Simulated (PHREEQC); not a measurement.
0.019 mol of Quartz (SiO2) reacts with 1 kg of water holding 0.0015 mol NaCl at 25 °C by the database's rate law, with 3.5 m² per mol, salt factor 3.2. O2 is buffered at 0.21 atm. CO2 is held at log p = -2.5 (atm). No other solid was allowed to form.

Base run: PHREEQC, ion-association model, phreeqc.dat. Each further column changes one thing. The table gives dissolved Si (mol/kgw).

```tsv
time (s)	base	surface area ten times larger	temperature from 25 to 40 °C
40000	1.73e-10	1.73e-9	9.84e-10
63400	2.74e-10	2.74e-9	1.56e-9
100000	4.32e-10	4.32e-9	2.46e-9
159000	6.88e-10	6.88e-9	3.91e-9
400000	1.73e-9	1.73e-8	9.84e-9
634000	2.74e-9	2.74e-8	1.56e-8
1000000	4.32e-9	4.32e-8	2.46e-8
1590000	6.88e-9	6.87e-8	3.91e-8
2520000	1.09e-8	1.09e-7	6.20e-8
4000000	1.73e-8	1.73e-7	9.84e-8
1.00e7	4.32e-8	4.31e-7	2.46e-7
1.59e7	6.87e-8	6.85e-7	3.91e-7
2.52e7	1.09e-7	1.08e-6	6.19e-7
4.00e7	1.73e-7	1.71e-6	9.81e-7
```

 Constants without temperature data keep their 25 °C values here.
